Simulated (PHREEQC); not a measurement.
Part of a PHREEQC output (ion-association model, phreeqc.dat) (species under 1e-09 mol/kgw left out):

```
Initial solution 1.

-----------------------------Solution composition------------------------------

	Elements           Molality       Moles

	Cu(2)             2.250e-01   2.250e-01
	N(5)              4.500e-01   4.500e-01
	Na                1.960e-02   1.960e-02
	S(6)              1.498e-01   1.498e-01

----------------------------Description of solution----------------------------

                                       pH  =   0.841      Charge balance
                                       pe  =   4.000
    Specific Conductance (µS/cm,  25°C)  = 79945
                        Density (g/cm³)  =   1.04032
                               Volume (L)  =   1.01634
                        Activity of water  =   0.983
                 Ionic strength (mol/kgw)  =   8.143e-01
                       Mass of water (kg)  =   1.000e+00
                 Total alkalinity (eq/kg)  =  -2.800e-01
                       Temperature (°C)  =  25.00
                  Electrical balance (eq)  =  -2.109e-15
 Percent error, 100*(Cat-|An|)/(Cat+|An|)  =  -0.00
                               Iterations  =  11
                                  Total H  = 1.112924e+02
                                  Total O  = 5.745542e+01

----------------------------Distribution of species----------------------------

                                               Log       Log       Log    mole V
   Species          Molality    Activity  Molality  Activity     Gamma  cm³/mol

   H+              1.925e-01   1.442e-01    -0.715    -0.841    -0.125      0.00
   H2O             5.551e+01   9.830e-01     1.744    -0.007     0.000     18.07
Cu(2)         2.250e-01
   Cu+2            1.915e-01   4.164e-02    -0.718    -1.381    -0.663    -25.22
   CuSO4           3.355e-02   4.047e-02    -1.474    -1.393     0.081     13.09
   CuOH+           4.608e-09   2.838e-09    -8.336    -8.547    -0.211     (0)
N(5)          4.500e-01
   NO3-            4.500e-01   2.568e-01    -0.347    -0.590    -0.244     30.38
Na            1.960e-02
   Na+             1.911e-02   1.379e-02    -1.719    -1.860    -0.142     -0.41
   NaSO4-          4.945e-04   3.290e-04    -3.306    -3.483    -0.177     22.01
S(6)          1.498e-01
   HSO4-           8.745e-02   6.675e-02    -1.058    -1.176    -0.117     41.03
   CuSO4           3.355e-02   4.047e-02    -1.474    -1.393     0.081     13.09
   SO4-2           2.831e-02   4.760e-03    -1.548    -2.322    -0.774     17.80
   NaSO4-          4.945e-04   3.290e-04    -3.306    -3.483    -0.177     22.01

------------------------------Saturation indices-------------------------------

  Phase               SI** log IAP   log K(298 K,   1 atm)

  H2(g)            -9.73    -12.83   -3.10  H2
  H2O(g)           -1.51     -0.01    1.50  H2O
  O2(g)           -63.84    -66.73   -2.89  O2

**For a gas, SI = log10(fugacity). Fugacity = pressure * phi / 1 atm.
  For ideal gases, phi = 1.
```

What share of the Na does its main species hold, and what mean charge does dissolved Na carry?

Na+ holds 97 % of the Na; over all its species the charge per Na is 0.95.

No solid was allowed to form. The ionic strength is past about 0.7 mol/kgw, beyond the range of this activity model, so the values are rough. Rows of some solids may be left out of the saturation table. The pe isn't typed and stays at its default of 4, so the indices of metals, sulfur and redox gases mean little.
